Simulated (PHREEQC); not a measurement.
Predominance of Ca at 10 °C: total Ca 6e-06 mol/kgw, in an inert sodium salt; pH is set by adding NaOH or an inert acid, and the ionic strength runs from 0.10 to 0.60 mol/kgw over the map. No CO2 enters from the air. The second axis is log10 of total P in mol/kgw; Ca is present as Ca, under 0.21 atm of O2. Only these solids could form: Portlandite, Hydroxyapatite.  Each point names the form that holds most of the Ca.

Equilibrium calculation in PHREEQC: ion-association model, wateq4f.dat.

```
log total P | pH from 1 to 13 in steps of 1
  -1.2 | 1111114433333
 -1.62 | 1111111133333
 -2.03 | 1111111113333
 -2.45 | 1111111112333
 -2.87 | 1111111112232
 -3.28 | 1111111112222
  -3.7 | 1111111111222
 -4.12 | 1111111111222
 -4.53 | 1111111111222
 -4.95 | 1111111111122
 -5.37 | 1111111111122
 -5.78 | 1111111111111
  -6.2 | 1111111111111
```

Key: 1 = Ca+2, 2 = Hydroxyapatite (solid), 3 = CaPO4-, 4 = CaHPO4 (aq).

Phases and species missing from the database can't appear, and slow reactions may keep a real system off this map. H3PO4, which wateq4f.dat lacks, is added to it with the constant of phreeqc.dat. Constants without temperature data keep their 25 °C values here.
